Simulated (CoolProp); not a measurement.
CF3OCH3 (HFE-143m) along the isotherm 420 K: density (kg/m³) from the reference equation and from simpler models built on Tc = 377.9 K, pc = 36.45 bar, ω = 0.289; each cubic takes its own stable root.

Values from CoolProp's reference Helmholtz-energy equation of state, Akasaka 2012.

| p (bar) | phase | reference |
|---|---|---|
| 4.8 | gas | 14.23 |
| 9.6 | gas | 29.54 |
| 14.4 | gas | 46.10 |
| 19.2 | gas | 64.17 |
| 24 | gas | 84.06 |
| 28.8 | gas | 106.2 |
| 33.6 | gas | 131.2 |
| 38.4 | supercritical | 159.7 |
| 43.2 | supercritical | 192.9 |
| 48 | supercritical | 232.2 |
| 52.8 | supercritical | 278.7 |
| 57.6 | supercritical | 332.4 |
| 62.4 | supercritical | 390.3 |
| 67.2 | supercritical | 446.8 |
| 72 | supercritical | 497.3 |

### Question
How far does each simpler model (ideal gas, van der Waals, Soave-Redlich-Kwong) lie from the reference over these 15 states: mean and median of the absolute difference, and the worst?

### Answer
- ideal gas: mean 31.7 %, median 31.1 %, worst -58.5 % at 420 K and 72 bar
- van der Waals: mean 3.7 %, median 1.0 %, worst +11.6 % at 420 K and 52.8 bar
- Soave-Redlich-Kwong: mean 6.2 %, median 4.0 %, worst -17.3 % at 420 K and 72 bar
